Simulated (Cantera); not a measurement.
An adiabatic, constant-pressure homogeneous reactor starts with C2H4 : O2 : N2 = 1 : 3.57 : 25 (molar parts), at 1075 K and 5.00 bar. Integrator tolerance rtol = 1e-08.

Detailed kinetics in Cantera: GRI-Mech 3.0 (53 species, 325 reactions). GRI-Mech 3.0 was tuned for natural gas; its chemistry of ethylene as a main component is partial and can be far from experiment.

### Question
What does this change do: constant volume in place of constant pressure?

### Answer
```json
[
 {"quantity": "time of steepest temperature rise", "before": "34.0 ms", "after": "33.9 ms"},
 {"quantity": "temperature at 8.00 s", "before": "2232 K", "after": "2490 K"},
 {"quantity": "equilibrium temperature", "before": "2232 K", "after": "2490 K"},
 {"quantity": "x(C2H4) at 8.00 s", "before": "<1e-12 (gas-phase equilibrium <1e-12)", "after": "<1e-12 (gas-phase equilibrium <1e-12)"},
 {"quantity": "x(O2) at 8.00 s", "before": "0.0177 (gas-phase equilibrium 0.0177)", "after": "0.0176 (gas-phase equilibrium 0.0176)"},
 {"quantity": "x(H2) at 8.00 s", "before": "0.000311 (gas-phase equilibrium 0.000311)", "after": "0.000817 (gas-phase equilibrium 0.000817)"},
 {"quantity": "x(CO2) at 8.00 s", "before": "0.0659 (gas-phase equilibrium 0.0659)", "after": "0.0625 (gas-phase equilibrium 0.0625)"},
 {"quantity": "x(CH4) at 8.00 s", "before": "<1e-12 (gas-phase equilibrium <1e-12)", "after": "<1e-12 (gas-phase equilibrium <1e-12)"}
]
```

### Question
What does this change do: initial temperature 1075 to 1700 K?

### Answer
```
quantity                                                              before                                    after
---------------------------------  -----------------------------------------  ---------------------------------------
time of steepest temperature rise                                    34.0 ms                                  5.80 µs
temperature at 8.00 s                                                 2232 K                                   2663 K
equilibrium temperature                                               2232 K                                   2663 K
x(C2H4) at 8.00 s                      <1e-12 (gas-phase equilibrium <1e-12)    <1e-12 (gas-phase equilibrium <1e-12)
x(O2) at 8.00 s                        0.0177 (gas-phase equilibrium 0.0177)    0.0200 (gas-phase equilibrium 0.0200)
x(H2) at 8.00 s                    0.000311 (gas-phase equilibrium 0.000311)  0.00240 (gas-phase equilibrium 0.00240)
x(CO2) at 8.00 s                       0.0659 (gas-phase equilibrium 0.0659)    0.0529 (gas-phase equilibrium 0.0529)
x(CH4) at 8.00 s                       <1e-12 (gas-phase equilibrium <1e-12)    <1e-12 (gas-phase equilibrium <1e-12)
```

### Question
What does this change do: initial temperature 1075 to 1273 K?

### Answer
```tsv
quantity	before	after
time of steepest temperature rise	34.0 ms	0.160 ms
temperature at 8.00 s	2232 K	2382 K
equilibrium temperature	2232 K	2382 K
x(C2H4) at 8.00 s	<1e-12 (gas-phase equilibrium <1e-12)	<1e-12 (gas-phase equilibrium <1e-12)
x(O2) at 8.00 s	0.0177 (gas-phase equilibrium 0.0177)	0.0179 (gas-phase equilibrium 0.0179)
x(H2) at 8.00 s	0.000311 (gas-phase equilibrium 0.000311)	0.000717 (gas-phase equilibrium 0.000717)
x(CO2) at 8.00 s	0.0659 (gas-phase equilibrium 0.0659)	0.0633 (gas-phase equilibrium 0.0633)
x(CH4) at 8.00 s	<1e-12 (gas-phase equilibrium <1e-12)	<1e-12 (gas-phase equilibrium <1e-12)
```
